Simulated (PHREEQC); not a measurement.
PHREEQC input (ion-association model, wateq4f.dat):

```
SOLUTION 1
  temp 30
  units mol/kgw
  pH 7 charge
  S(6) 0.038
  Cu(2) 0.01
  Cl 0.79
  Na 0.056
END
```

Output (species under 1e-12 mol/kgw left out):

```
Initial solution 1.

-----------------------------Solution composition------------------------------

	Elements           Molality       Moles

	Cl                7.900e-01   7.900e-01
	Cu(2)             1.000e-02   1.000e-02
	Na                5.600e-02   5.600e-02
	S(6)              3.800e-02   3.800e-02

----------------------------Description of solution----------------------------

                                       pH  =   0.249      Charge balance
                                       pe  =   4.000
                        Activity of water  =   0.972
                 Ionic strength (mol/kgw)  =   8.340e-01
                       Mass of water (kg)  =   1.000e+00
                 Total alkalinity (eq/kg)  =  -7.900e-01
                       Temperature (°C)  =  30.00
                  Electrical balance (eq)  =   1.645e-14
 Percent error, 100*(Cat-|An|)/(Cat+|An|)  =   0.00
                               Iterations  =  11
                                  Total H  = 1.118024e+02
                                  Total O  = 5.565822e+01

----------------------------Distribution of species----------------------------

                                               Log       Log       Log    mole V
   Species          Molality    Activity  Molality  Activity     Gamma  cm³/mol

   H+              7.544e-01   5.634e-01    -0.122    -0.249    -0.127      0.00
   H2O             5.551e+01   9.721e-01     1.744    -0.012     0.000     18.09
Cl            7.900e-01
   Cl-             7.856e-01   4.773e-01    -0.105    -0.321    -0.216     (0)
   CuCl+           3.433e-03   2.101e-03    -2.464    -2.678    -0.213     (0)
   CuCl2           4.687e-04   5.679e-04    -3.329    -3.246     0.083     (0)
   CuCl3-          1.715e-06   1.049e-06    -5.766    -5.979    -0.213     (0)
   CuCl4-2         1.584e-08   2.813e-09    -7.800    -8.551    -0.751     (0)
Cu(2)         1.000e-02
   Cu+2            6.014e-03   1.285e-03    -2.221    -2.891    -0.670     (0)
   CuCl+           3.433e-03   2.101e-03    -2.464    -2.678    -0.213     (0)
   CuCl2           4.687e-04   5.679e-04    -3.329    -3.246     0.083     (0)
   CuSO4           8.220e-05   9.960e-05    -4.085    -4.002     0.083     (0)
   CuCl3-          1.715e-06   1.049e-06    -5.766    -5.979    -0.213     (0)
   CuCl4-2         1.584e-08   2.813e-09    -7.800    -8.551    -0.751     (0)
   CuOH+           3.624e-11   2.217e-11   -10.441   -10.654    -0.213     (0)
H(0)          3.532e-12
   H2              1.766e-12   2.140e-12   -11.753   -11.670     0.083     (0)
Na            5.600e-02
   Na+             5.589e-02   3.950e-02    -1.253    -1.403    -0.151     (0)
   NaSO4-          1.132e-04   7.492e-05    -3.946    -4.125    -0.179     (0)
S(6)          3.800e-02
   HSO4-           3.557e-02   2.246e-02    -1.449    -1.649    -0.200     (0)
   SO4-2           2.231e-03   3.669e-04    -2.651    -3.435    -0.784     (0)
   NaSO4-          1.132e-04   7.492e-05    -3.946    -4.125    -0.179     (0)
   CuSO4           8.220e-05   9.960e-05    -4.085    -4.002     0.083     (0)

------------------------------Saturation indices-------------------------------

  Phase               SI** log IAP   log K(303 K,   1 atm)

  Antlerite       -19.45    -11.16    8.29  Cu3(OH)4SO4
  Atacamite       -12.51     -5.39    7.11  Cu2(OH)3Cl
  Brochantite     -28.92    -13.58   15.34  Cu4(OH)6SO4
  Chalcanthite     -3.77     -6.39   -2.62  CuSO4:5H2O
  Cu(OH)2         -10.87     -2.42    8.46  Cu(OH)2
  CuOCuSO4        -19.83     -8.73   11.10  CuO:CuSO4
  CuSO4            -9.12     -6.33    2.79  CuSO4
  H2(g)            -8.50    -11.67   -3.17  H2
  H2O(g)           -1.40     -0.01    1.38  H2O
  Halite           -3.32     -1.72    1.59  NaCl
  Langite         -29.90    -13.59   16.31  Cu4(OH)6SO4:H2O
  Melanothallite   -7.11     -3.53    3.58  CuCl2
  Mirabilite       -5.48     -6.37   -0.88  Na2SO4:10H2O
  O2(g)           -64.55    -67.48   -2.93  O2
  Tenorite         -9.84     -2.41    7.44  CuO
  Thenardite       -6.06     -6.24   -0.19  Na2SO4

**For a gas, SI = log10(fugacity). Fugacity = pressure * phi / 1 atm.
  For ideal gases, phi = 1.
```

Precipitation was switched off in this run. Ionic strength above about 0.7 mol/kgw puts this run outside the model's range. Rows of some solids may be left out of the saturation table. The pe isn't typed and stays at its default of 4, so the indices of metals, sulfur and redox gases mean little.
